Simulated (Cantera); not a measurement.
A closed system holds: 1 mol SiC, 0.24 mol CO2, a varied amount of H2, held at 0.100 bar.

Method: chemical equilibrium by Gibbs-energy minimisation in Cantera with the NASA 1993 tables (ideal gas, pure condensed phases). Candidate condensed phases: C, C6H6, C7H8, C8H18, H2O, Si, SiC, SiO2; 123 gas species. Mutual solubility and eutectic melting of coexisting phases are not modelled. The tables hold silica as quartz up to 1696 K and as liquid above; real silica turns to tridymite and cristobalite and melts near 1996 K. Equilibrium is a limit: real reactors are often held back by kinetics, nucleation or transport.

Stable condensed phases, one row left out:

```
T in °C \ n(H2) in mol
          25  94 160 230 300 370 440 510 580
   1525    A   A   A   A   A   A   A   A   A
   1475    A   A   A   A   A   A   A   A   A
   1425    A   A   A   A   A   A   A   A   A
   1375    A   A   A   A   A   A   A   A   A
   1325    A   A   A   A   A   A   A   A   A
   1275    B   A   A   A   A   A   A   A   A
   1175    B   B   B   A   A   A   A   A   A
   1125    B   B   B   B   B   B   B   B   B
   1075    B   B   B   B   B   B   B   B   B
   1025    C   B   B   B   B   B   B   B   B
    975    C   C   B   B   B   B   B   B   B
    925    C   C   C   B   B   B   B   B   B
```

A: SiC; B: SiC + SiO2; C: C + SiC + SiO2.

Give the row for 1225 °C.

25: SiC + SiO2; 94: SiC; 160: SiC; 230: SiC; 300: SiC; 370: SiC; 440: SiC; 510: SiC; 580: SiC.
